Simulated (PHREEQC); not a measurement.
Predominance of Mn at 25 °C: total Mn 7e-08 mol/kgw, Br 0.0022, in an inert sodium salt; pH is set by adding NaOH or an inert acid, and the ionic strength runs from 0.017 to 0.15 mol/kgw over the map. No CO2 enters from the air. The second axis is pe, inside the stability field of water, with full redox equilibrium. Solids allowed: Pyrochroite, Pyrolusite, Manganite, Hausmannite, Bixbyite. Others were left out.  Each point names the form that holds most of the Mn.

All values are PHREEQC results (ion-association model, wateq4f.dat), not measurements.

Problem. At pe = 6.5, how does the predominant form change with pH (grid from 1 to 13, step 1)?

Solution. Mn+2 at pH 1 to 8; Bixbyite (solid) at pH 9; Pyrolusite (solid) at pH 10 to 13.

Problem. At pe = -1, how does the predominant form change with pH (grid from 2 to 13, step 1)?

Solution. Mn+2 at pH 2 to 10; Hausmannite (solid) at pH 11 to 13.

Phases and species missing from the database can't appear, and slow reactions may keep a real system off this map.  Bromine and chlorine redox is not in the database.
